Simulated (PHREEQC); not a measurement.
NaOH is added in steps, without added water, to 1 kg of water holding 13 mmol/kgw HF, 0.13 mmol/kgw NH4HF2, 6.3 mmol/kgw H2SiF6 and 0.31 mmol/kgw H3PO4, at 5 °C. Oxygen alone is held at its pressure in air (log pO2 = -0.68). No CO2 enters from the air. Solids allowed: Quartz. Others were left out.

Base run: PHREEQC, ion-association model, wateq4f.dat. Each further column changes one thing. The table gives pH.

| NaOH added (mol) | base | H2SiF6 from 0.0063 to 0.00567 mol/kgw | H2SiF6 left out | diluted 100-fold with water | no solid may form |
|---|---|---|---|---|---|
| 0 | 1.92 | 1.95 | 2.52 | 3.44 | 1.92 |
| 0.0095 | 2.31 | 2.39 | 3.44 | 12.64 | 2.31 |
| 0.019 | 3.06 | 3.19 | 12.37 | 12.94 | 3.06 |
| 0.0285 | 4.55 | 4.64 | 12.82 | 13.11 | 4.83 |
| 0.038 | 5.00 | 5.07 | 13.03 | 13.23 | 5.44 |
| 0.0475 | 5.37 | 6.38 | 13.17 | 13.32 | 5.88 |
| 0.057 | 11.90 | 12.13 | 13.27 | 13.39 | 10.75 |

H3PO4, which wateq4f.dat lacks, is added to it with the constant of phreeqc.dat. Constants without temperature data keep their 25 °C values here. SiF6-2 is the database's only silicon fluoride. wateq4f.dat counts part of the HF as a dimer, H2F2, which phreeqc.dat doesn't know; its constant is uncertain. In at least one series the solution becomes supersaturated in solids that the run did not let form, among them Quartz.
